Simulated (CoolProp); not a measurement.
The fluid at 298.15 K and 8.94 MPa is throttled through a valve to 4.83 MPa with no heat exchange. The same conditions are run with several fluids, on thermodynamics alone (safety and materials aside).

Values from CoolProp's reference Helmholtz-energy equation of state of each fluid (CHF3 (R23): Penoncello 2003; 1-butene: Lemmon 2005; n-decane: Lemmon 2006; chlorine: Thol 2021; R123: Younglove 1994).

Problem. Rank CHF3 (R23), 1-butene, n-decane, chlorine, R123 by temperature change (K), highest first.

Solution. n-decane (+1.8), R123 (+1.4), 1-butene (+1.3), chlorine (+1.1), CHF3 (R23) (-5.4)

| fluid | final density (kg/m³) |
|---|---|
| CHF3 (R23) | 877 |
| 1-butene | 595 |
| n-decane | 729 |
| chlorine | 1400 |
| R123 | 1470 |
